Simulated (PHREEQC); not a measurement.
Part of a PHREEQC output (ion-association model, phreeqc.dat) (species under 1e-09 mol/kgw left out):

```
Initial solution 1.

-----------------------------Solution composition------------------------------

	Elements           Molality       Moles

	Cl                8.500e-02   8.500e-02
	S(6)              1.700e-01   1.700e-01
	Zn                1.700e-01   1.700e-01

----------------------------Description of solution----------------------------

                                       pH  =   1.493      Charge balance
                                       pe  =   4.000
    Specific Conductance (µS/cm,  25°C)  = 26256
                        Density (g/cm³)  =   1.02494
                               Volume (L)  =   1.00547
                        Activity of water  =   0.994
                 Ionic strength (mol/kgw)  =   4.058e-01
                       Mass of water (kg)  =   1.000e+00
                 Total alkalinity (eq/kg)  =  -8.500e-02
                       Temperature (°C)  =  25.00
                  Electrical balance (eq)  =   2.793e-09
 Percent error, 100*(Cat-|An|)/(Cat+|An|)  =   0.00
                               Iterations  =   9
                                  Total H  = 1.110974e+02
                                  Total O  = 5.618622e+01

----------------------------Distribution of species----------------------------

                                               Log       Log       Log    mole V
   Species          Molality    Activity  Molality  Activity     Gamma  cm³/mol

   H+              4.168e-02   3.215e-02    -1.380    -1.493    -0.113      0.00
   H2O             5.551e+01   9.935e-01     1.744    -0.003     0.000     18.07
Cl            8.500e-02
   Cl-             7.969e-02   5.292e-02    -1.099    -1.276    -0.178     18.63
   ZnCl+           4.927e-03   3.279e-03    -2.307    -2.484    -0.177    -15.04
   ZnCl2           1.655e-04   1.817e-04    -3.781    -3.741     0.041    102.03
   ZnCl3-          1.621e-05   1.079e-05    -4.790    -4.967    -0.177     14.41
   ZnCl4-2         1.235e-06   2.862e-07    -5.908    -6.543    -0.635    148.76
   ZnOHCl          1.135e-09   1.246e-09    -8.945    -8.904     0.041     (0)
S(6)          1.700e-01
   ZnSO4           4.975e-02   5.463e-02    -1.303    -1.263     0.041     21.71
   SO4-2           4.536e-02   1.012e-02    -1.343    -1.995    -0.651     16.80
   HSO4-           4.332e-02   3.165e-02    -1.363    -1.500    -0.136     40.81
   Zn(SO4)2-2      1.578e-02   4.495e-03    -1.802    -2.347    -0.546     -7.84
Zn            1.700e-01
   Zn+2            9.935e-02   2.302e-02    -1.003    -1.638    -0.635    -24.27
   ZnSO4           4.975e-02   5.463e-02    -1.303    -1.263     0.041     21.71
   Zn(SO4)2-2      1.578e-02   4.495e-03    -1.802    -2.347    -0.546     -7.84
   ZnCl+           4.927e-03   3.279e-03    -2.307    -2.484    -0.177    -15.04
   ZnCl2           1.655e-04   1.817e-04    -3.781    -3.741     0.041    102.03
   ZnCl3-          1.621e-05   1.079e-05    -4.790    -4.967    -0.177     14.41
   ZnCl4-2         1.235e-06   2.862e-07    -5.908    -6.543    -0.635    148.76
   ZnOHCl          1.135e-09   1.246e-09    -8.945    -8.904     0.041     (0)
   ZnOH+           1.068e-09   7.799e-10    -8.972    -9.108    -0.136     (0)

------------------------------Saturation indices-------------------------------

  Phase               SI** log IAP   log K(298 K,   1 atm)

  H2(g)           -11.03    -14.14   -3.10  H2
  H2O(g)           -1.51     -0.00    1.50  H2O
  O2(g)           -61.22    -64.11   -2.89  O2
  Zn(OH)2(e)      -10.16      1.34   11.50  Zn(OH)2

**For a gas, SI = log10(fugacity). Fugacity = pressure * phi / 1 atm.
  For ideal gases, phi = 1.
```

Problem. What share of the Cl does its main species hold, and what mean charge does dissolved Cl carry?

Solution. Cl- holds 94 % of the Cl; over all its species the charge per Cl is -0.88.

Precipitation was switched off in this run. Rows of some solids may be left out of the saturation table. The pe isn't typed and stays at its default of 4, so the indices of metals, sulfur and redox gases mean little. The printed conductance leaves out ions that have no diffusion coefficient in the database.
